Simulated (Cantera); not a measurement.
A Cantera script and what it prints.

```python
import numpy as np
import cantera as ct

gas_names = """
    C CCL CCL2 CCL3 CCL4 CH CHCL CHCL3 CH2 CH2CL2 CH3 CH3CL CH4 C2 C2CL2 C2CL4 C2CL6 C2H C2HCL
    C2H2,acetylene C2H2,vinylidene C2H3,vinyl C2H4 C2H5 C2H6 C3 C3H3,propargyl C3H4,allene C3H4,propyne
    C3H4,cyclo- C3H5,allyl C3H6,propylene C3H6,cyclo- C3H7,n-propyl C3H7,i-propyl C3H8 C4 C4H2
    C4H4,1,3-cyclo- C4H6,butadiene C4H6,2-butyne C4H6,cyclo- C4H8,1-butene C4H8,cis2-buten
    C4H8,tr2-butene C4H8,isobutene C4H8,cyclo- C4H9,n-butyl C4H9,i-butyl C4H9,s-butyl C4H9,t-butyl
    C4H10,isobutane C4H10,n-butane C5 C5H6,1,3cyclo- C5H8,cyclo- C5H10,1-pentene C5H10,cyclo-
    C5H11,pentyl C5H11,t-pentyl C5H12,n-pentane C5H12,i-pentane CH3C(CH3)2CH3 C6H2 C6H5,phenyl C6H6
    C6H10,cyclo- C6H12,1-hexene C6H12,cyclo- C6H13,n-hexyl C7H7,benzyl C7H8 C7H14,1-heptene
    C7H15,n-heptyl C7H16,n-heptane C8H8,styrene C8H10,ethylbenz C8H16,1-octene C8H17,n-octyl
    C8H18,isooctane C8H18,n-octane C9H19,n-nonyl C10H8,naphthale C10H21,n-decyl C12H9,o-bipheny
    C12H10,bipheny CL CL2 H HCL H2 Si SiC SiC2 SiC4H12 SiCL SiCL2 SiCL3 SiCL4 SiH SiHCL3 SiH2 SiH2CL2
    SiH3 SiH3CL SiH4 Si2 Si2C Si3
""".split()
cond_names = """
    C(gr) C6H6(L) C7H8(L) C8H18(L),n-octa Si(cr) Si(L) SiC(b)
""".split()


def load(file, names, dense=False):
    # The tables refer to 1 bar. Condensed volumes are neglected.
    table = {s.name: s for s in ct.Species.list_from_file(file)}
    out = []
    for n in names:
        d = dict(table[n].input_data)
        d["thermo"] = dict(d["thermo"], **{"reference-pressure": 1e5})
        if dense:
            d["equation-of-state"] = {"model": "constant-volume", "density": "1e6 g/cm^3"}
        out.append(ct.Species.from_dict(d))
    return out


gas = ct.Solution(thermo="ideal-gas", species=load("nasa_gas.yaml", gas_names))
cond = {s.name: ct.Solution(thermo="fixed-stoichiometry", species=[s], name=s.name)
        for s in load("nasa_condensed.yaml", cond_names, dense=True)}
atoms = {
    'SiHCl3': {'Si': 1, 'H': 1, 'CL': 3},
    'C2H4': {'C': 2, 'H': 4},
    'H2': {'H': 2},
    'Cl2': {'CL': 2},
}
top_T = {'C(gr)': 4500, 'SiC(b)': 3050}  # K; cautious upper limits of use, not melting points


def equilibrate(T, P, feed):
    n = {}
    for name, mol in feed.items():
        for a, k in atoms[name].items():
            n[a] = n.get(a, 0.0) + k * mol
    gas.TPX = T, P, n
    mass = sum(n.values()) * gas.mean_molecular_weight
    gas.equilibrate("TP")
    valid = [c for c in cond.values() if c.min_temp <= T <= top_T.get(c.name, c.max_temp)]
    mix = ct.Mixture([(gas, mass / gas.mean_molecular_weight)] + [(c, 0.0) for c in valid])
    mix.T, mix.P = T, P
    mix.equilibrate("TP", solver="vcs", rtol=1e-11, max_steps=5000)
    return mix


results = []
feed = {'SiHCl3': 1, 'C2H4': 0.39, 'H2': 180, 'Cl2': 0.21}  # mol
P = 1333.22  # Pa
for T in [900, 1050, 1200, 1350, 1500, 1650, 1800, 1950, 2100, 2250, 2400, 2550]:
    mix = equilibrate(T, P, feed)
    results.append((T, P, feed, dict(zip(mix.species_names, mix.species_moles))))

top = {s: max(r[3][s] / sum(r[3][g] for g in gas_names) for r in results) for s in gas_names}
cols = sorted((s for s in top if top[s] > 1e-06), key=lambda s: -top[s])[:6]
seen = [c for c in cond_names if any(r[3].get(c, 0) > 1e-12 for r in results)]
print("log10 of partial pressures in bar; condensed amounts in mol")
print(f"{'T/K':>10s}" + "".join(f"{s[:9]:>10s}" for s in cols + seen))
for T, P, feed, n in results:
    ng = sum(n[g] for g in gas_names)
    print(f"{T:10.4g}" + "".join(f"{np.log10(max(n[s] / ng * P / 1e5, 1e-99)):10.3f}" for s in cols)
          + "".join(f"{n.get(c, 0):10.4g}" for c in seen))
```

Result:

```
log10 of partial pressures in bar; condensed amounts in mol
       T/K        H2         H       HCL        Si        CL C2H2,acet    Si(cr)    SiC(b)
       900    -1.882   -10.873    -3.732   -20.354   -12.734   -15.794         0    0.7691
      1050    -1.882    -9.032    -3.700   -14.778   -10.890   -16.440         0    0.7799
      1200    -1.883    -7.646    -3.645   -11.858    -9.470   -14.418   0.07545    0.7799
      1350    -1.883    -6.564    -3.645    -9.700    -8.406   -12.630   0.06569    0.7799
      1500    -1.883    -5.696    -3.649    -7.978    -7.556   -11.202   0.04908      0.78
      1650    -1.883    -4.983    -3.654    -6.572    -6.860   -10.036   0.02812    0.7799
      1800    -1.884    -4.388    -3.649    -5.513    -6.269    -8.847         0    0.7795
      1950    -1.888    -3.885    -3.626    -5.023    -5.748    -7.038         0    0.7743
      2100    -1.896    -3.454    -3.626    -4.685    -5.317    -5.332         0    0.6283
      2250    -1.914    -3.086    -3.645    -4.244    -4.957    -4.648         0         0
      2400    -1.946    -2.772    -3.681    -4.220    -4.653    -4.647         0         0
      2550    -2.003    -2.508    -3.748    -4.230    -4.405    -4.673         0         0
```

These are equilibrium values from Cantera (NASA tables, ideal gas, pure condensed phases), not measurements of a reactor. Mutual solubility and eutectic melting of coexisting phases are not modelled. The tables' values for SiCl, SiCl3 are old estimates; treat these amounts as uncertain. Gases not in the tables: Si2H6 and higher silanes.
